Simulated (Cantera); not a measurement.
Charge: 1 mol acetone, 1.1 mol NH3, 0.3 mol H2O, held at 4.40 mbar.

These are equilibrium values from Cantera (NASA tables, ideal gas, pure condensed phases), not measurements of a reactor. Candidate condensed phases: C, C6H6, C7H8, C8H18, H2O; 136 gas species. The feed counts by its element totals alone. Rates play no part. All values below are at 1000 K.

Base state: H2 0.728, CO 0.191, N2 0.0809, H2O 0.000242, CH4 0.000222, CO2 9.09e-5 (mole fractions); condensed: C(graphite).

Task: What changes in the equilibrium state with this change: acetone replaced by CH3OH?

Result: 
```
species             before    after
----------------  --------  -------
H2                   0.728    0.678
CO                   0.191    0.168
N2                  0.0809    0.100
H2O               0.000242   0.0403
CO2                9.09e-5   0.0143
CH4               0.000222  9.47e-7
C(graphite), mol      1.70        0
```
